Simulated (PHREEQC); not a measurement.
Consider water at 55 °C with 0.00012 mol (NH4)2SiF6 per kg of water. Closed to the air; pH follows from the charge balance.

Computed with PHREEQC (ion-association model, phreeqc.dat).

Problem. Give the saturation index SI = log(IAP/K) of Chalcedony (SiO2), SiO2(a) (SiO2), Quartz (SiO2), before anything precipitates. Which could form?

Solution. Chalcedony -0.69; SiO2(a) -1.43; Quartz -0.34. All of them are undersaturated. (pH 3.67.)

At this temperature some constants are extrapolated from 25 °C, and those without enthalpy data are left unchanged. SiF6-2 is the database's only silicon fluoride.
